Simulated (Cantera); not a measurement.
What does this Cantera script print?

```python
import numpy as np
import cantera as ct

gas_names = """
    O3 TiOCL2
""".split()
cond_names = """
    Ti2O3(a) Ti2O3(b) Ti2O3(L) TiO(a) TiO(b) TiO(L) Ti3O5(a) Ti3O5(b) Ti3O5(L) TiCL4(L)
""".split()


# ... load() reads the species with a 1 bar reference pressure and builds the phases ...
species = {s.name: s for s in load("nasa_gas.yaml", gas_names) + load("nasa_condensed.yaml", cond_names)}
# Each term lists the table entries of one substance; the one whose range holds T is used.
reactions = {
    '3 Ti2O3 = O3(g) + 6 TiO':
        [(-3, ['Ti2O3(a)', 'Ti2O3(b)', 'Ti2O3(L)']), (1, ['O3']), (6, ['TiO(a)', 'TiO(b)', 'TiO(L)'])],
    '4 TiOCl2(g) + TiO = Ti3O5 + 2 TiCl4':
        [(-4, ['TiOCL2']), (-1, ['TiO(a)', 'TiO(b)', 'TiO(L)']), (1, ['Ti3O5(a)', 'Ti3O5(b)', 'Ti3O5(L)']), (2, ['TiCL4(L)'])],
}


def pick(names, T):
    return next(species[n] for n in names if species[n].thermo.min_temp <= T <= species[n].thermo.max_temp)


results = []
for label, terms in reactions.items():
    print(label)
    print("     T/K   dH/kJ  dS/(J/K)   dG/kJ   log10 K")
    for T in [450, 460, 470, 480, 490, 500, 510, 520, 530, 540]:
        used = [(nu, pick(names, T)) for nu, names in terms]
        dH = sum(nu * s.thermo.h(T) for nu, s in used) / 1e6
        dS = sum(nu * s.thermo.s(T) for nu, s in used) / 1e3
        dG = dH - T * dS / 1e3
        logK = -dG * 1e6 / (ct.gas_constant * T * np.log(10))
        results.append((label, T, dH, dS, dG, logK, [s.name for _, s in used]))
        print(f"{T:8g} {dH:8.1f} {dS:8.1f} {dG:8.1f} {logK:8.2f}")
```

Output:

```
3 Ti2O3 = O3(g) + 6 TiO
     T/K   dH/kJ  dS/(J/K)   dG/kJ   log10 K
     450   1443.4    202.9   1352.1  -156.94
     460   1442.6    201.1   1350.1  -153.30
     470   1441.7    199.2   1348.1  -149.82
     480   1437.8    190.9   1346.2  -146.49
     490   1437.2    189.8   1344.3  -143.30
     500   1436.7    188.7   1342.4  -140.23
     510   1436.2    187.6   1340.5  -137.29
     520   1435.6    186.6   1338.6  -134.46
     530   1435.1    185.6   1336.7  -131.74
     540   1434.6    184.6   1334.9  -129.12
4 TiOCl2(g) + TiO = Ti3O5 + 2 TiCl4
     T/K   dH/kJ  dS/(J/K)   dG/kJ   log10 K
     450  -1323.7   -633.4  -1038.7   120.56
     460  -1309.2   -601.3  -1032.6   117.26
     470  -1308.0   -598.7  -1026.6   114.09
     480  -1306.8   -596.2  -1020.7   111.07
     490  -1305.7   -593.8  -1014.7   108.17
     500  -1304.5   -591.4  -1008.8   105.38
     510  -1303.3   -589.1  -1002.9   102.71
     520  -1302.1   -586.8   -997.0   100.15
     530  -1300.9   -584.5   -991.1    97.68
     540  -1299.8   -582.4   -985.3    95.31
```

Cantera with NASA thermochemical tables; ideal gases at 1 bar, condensed phases pure. TiO: taken at fixed stoichiometry. Condensed species are held in their standard states even where they would react or evaporate.
